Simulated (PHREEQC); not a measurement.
Part of a PHREEQC output (ion-association model, phreeqc.dat) (species under 1e-09 mol/kgw left out):

```
Initial solution 1.

-----------------------------Solution composition------------------------------

	Elements           Molality       Moles

	B                 2.500e-02   2.500e-02
	K                 5.000e-03   5.000e-03
	P                 2.500e-03   2.500e-03
	S(6)              1.500e-02   1.500e-02

----------------------------Description of solution----------------------------

                                       pH  =   1.792      Charge balance
                                       pe  =   4.000
    Specific Conductance (µS/cm,  25°C)  = 7406
                        Density (g/cm³)  =   0.99895
                               Volume (L)  =   1.00451
                        Activity of water  =   0.999
                 Ionic strength (mol/kgw)  =   3.090e-02
                       Mass of water (kg)  =   1.000e+00
                 Total alkalinity (eq/kg)  =  -2.750e-02
                       Temperature (°C)  =  25.00
                  Electrical balance (eq)  =  -1.735e-17
 Percent error, 100*(Cat-|An|)/(Cat+|An|)  =  -0.00
                               Iterations  =  11
                                  Total H  = 1.111199e+02
                                  Total O  = 5.565122e+01

----------------------------Distribution of species----------------------------

                                               Log       Log       Log    mole V
   Species          Molality    Activity  Molality  Activity     Gamma  cm³/mol

   H+              1.850e-02   1.615e-02    -1.733    -1.792    -0.059      0.00
   H2O             5.551e+01   9.989e-01     1.744    -0.000     0.000     18.07
B             2.500e-02
   H3BO3           2.500e-02   2.518e-02    -1.602    -1.599     0.003     39.23
   H2BO3-          1.058e-09   8.972e-10    -8.976    -9.047    -0.072     (0)
K             5.000e-03
   K+              4.866e-03   4.103e-03    -2.313    -2.387    -0.074      9.13
   KSO4-           1.336e-04   1.141e-04    -3.874    -3.943    -0.068     34.24
P             2.500e-03
   H3PO4           1.671e-03   1.683e-03    -2.777    -2.774     0.003     47.41
   H2PO4-          8.286e-04   7.080e-04    -3.082    -3.150    -0.068     33.38
   HPO4-2          5.166e-09   2.722e-09    -8.287    -8.565    -0.278      7.25
S(6)          1.500e-02
   SO4-2           7.536e-03   3.960e-03    -2.123    -2.402    -0.280     15.06
   HSO4-           7.330e-03   6.217e-03    -2.135    -2.206    -0.072     40.41
   KSO4-           1.336e-04   1.141e-04    -3.874    -3.943    -0.068     34.24

------------------------------Saturation indices-------------------------------

  Phase               SI** log IAP   log K(298 K,   1 atm)

  H2(g)           -11.63    -14.73   -3.10  H2
  H2O(g)           -1.50     -0.00    1.50  H2O
  O2(g)           -60.02    -62.91   -2.89  O2

**For a gas, SI = log10(fugacity). Fugacity = pressure * phi / 1 atm.
  For ideal gases, phi = 1.
```

What share of the P does its main species hold, and what mean charge does dissolved P carry?

H3PO4 holds 67 % of the P; over all its species the charge per P is -0.33.

No solid was allowed to form. Rows of some solids may be left out of the saturation table. The pe isn't typed and stays at its default of 4, so the indices of metals, sulfur and redox gases mean little.
